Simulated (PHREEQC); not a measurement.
Part of a PHREEQC output (ion-association model, phreeqc.dat) (species under 1e-09 mol/kgw left out):

```
Initial solution 1.

-----------------------------Solution composition------------------------------

	Elements           Molality       Moles

	C(4)              1.407e-05   1.407e-05  Equilibrium with CO2(g)
	Cu(2)             2.200e-02   2.200e-02
	Na                1.860e-04   1.860e-04
	S(6)              2.213e-02   2.213e-02

----------------------------Description of solution----------------------------

                                       pH  =   4.346      Charge balance
                                       pe  =   4.000
    Specific Conductance (µS/cm,  25°C)  = 2841
                        Density (g/cm³)  =   1.00060
                               Volume (L)  =   1.00293
                        Activity of water  =   0.999
                 Ionic strength (mol/kgw)  =   5.568e-02
                       Mass of water (kg)  =   1.000e+00
                 Total alkalinity (eq/kg)  =  -8.000e-05
                       Total CO2 (mol/kg)  =   1.407e-05
                       Temperature (°C)  =  25.00
                  Electrical balance (eq)  =   4.279e-12
 Percent error, 100*(Cat-|An|)/(Cat+|An|)  =   0.00
                               Iterations  =   8
                                  Total H  = 1.110125e+02
                                  Total O  = 5.559478e+01

----------------------------Distribution of species----------------------------

                                               Log       Log       Log    mole V
   Species          Molality    Activity  Molality  Activity     Gamma  cm³/mol

   H+              5.314e-05   4.513e-05    -4.275    -4.346    -0.071      0.00
   H2O             5.551e+01   9.994e-01     1.744    -0.000     0.000     18.07
C(4)          1.407e-05
   CO2             1.337e-05   1.355e-05    -4.874    -4.868     0.006     34.43
   CuHCO3+         5.326e-07   4.341e-07    -6.274    -6.362    -0.089     (0)
   HCO3-           1.622e-07   1.334e-07    -6.790    -6.875    -0.085     25.00
   CuCO3           4.771e-09   4.833e-09    -8.321    -8.316     0.006     (0)
Cu(2)         2.200e-02
   Cu+2            1.383e-02   6.492e-03    -1.859    -2.188    -0.329    -26.09
   CuSO4           8.160e-03   8.265e-03    -2.088    -2.083     0.006     13.09
   Cu2(OH)2+2      2.050e-06   9.042e-07    -5.688    -6.044    -0.355     (0)
   CuOH+           1.776e-06   1.437e-06    -5.751    -5.842    -0.092     (0)
   CuHCO3+         5.326e-07   4.341e-07    -6.274    -6.362    -0.089     (0)
   Cu(OH)2         6.566e-08   6.650e-08    -7.183    -7.177     0.006     (0)
   CuCO3           4.771e-09   4.833e-09    -8.321    -8.316     0.006     (0)
Na            1.860e-04
   Na+             1.804e-04   1.477e-04    -3.744    -3.831    -0.087     -1.19
   NaSO4-          5.612e-06   4.616e-06    -5.251    -5.336    -0.085     15.56
S(6)          2.213e-02
   SO4-2           1.393e-02   6.236e-03    -1.856    -2.205    -0.349     15.28
   CuSO4           8.160e-03   8.265e-03    -2.088    -2.083     0.006     13.09
   HSO4-           3.358e-05   2.736e-05    -4.474    -4.563    -0.089     40.46
   NaSO4-          5.612e-06   4.616e-06    -5.251    -5.336    -0.085     15.56

------------------------------Saturation indices-------------------------------

  Phase               SI** log IAP   log K(298 K,   1 atm)

  CO2(g)           -3.40     -4.87   -1.47  CO2	 Pressure   0.0 atm, phi 1.000
  H2(g)           -16.74    -19.84   -3.10  H2
  H2O(g)           -1.50     -0.00    1.50  H2O
  O2(g)           -49.81    -52.70   -2.89  O2

**For a gas, SI = log10(fugacity). Fugacity = pressure * phi / 1 atm.
  For ideal gases, phi = 1.
```

What share of the C does its main species hold, and what mean charge does dissolved C carry?

CO2 holds 95 % of the C; over all its species the charge per C is 0.03.

This is a speciation only: nothing precipitates in the calculation. Rows of some solids may be left out of the saturation table. The pe isn't typed and stays at its default of 4, so the indices of metals, sulfur and redox gases mean little.
